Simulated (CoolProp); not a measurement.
A single-stage vapour-compression cycle with R1234ze(Z): evaporating at 321.15 K (dew point), condensing at 362.15 K (bubble point), superheat 2 K, subcooling 8 K, compressor efficiency 0.85, no pressure losses. Each further row changes one setting.

The numbers come from the reference Helmholtz-energy equation of state, Akasaka 2019 in CoolProp.

```
case                              cooling COP  pressure ratio  discharge temperature (K)  refrigerating effect (kJ/kg)  volumetric capacity (kJ/m³)
--------------------------------  -----------  --------------  -------------------------  ----------------------------  ---------------------------
as stated                                5.72            2.87                      365.2                           147                         2590
evaporating temperature 326.15 K          [?]            2.49                      365.0                           [?]                          [?]
condensing temperature 357.15 K          6.72            2.56                        [?]                           154                         2720
subcooling 13 K                          6.00            2.87                      365.2                           154                         2720
superheat 12 K                           5.79            2.87                        [?]                           156                         2640
compressor efficiency 0.75                [?]            2.87                      368.1                           147                         2590
```

**Question.** Complete the blanks.

**Answer.** 
- evaporating temperature 326.15 K, cooling COP: 6.77
- evaporating temperature 326.15 K, refrigerating effect (kJ/kg): 150
- evaporating temperature 326.15 K, volumetric capacity (kJ/m³): 3050
- condensing temperature 357.15 K, discharge temperature (K): 360.2
- superheat 12 K, discharge temperature (K): 374.6
- compressor efficiency 0.75, cooling COP: 5.04
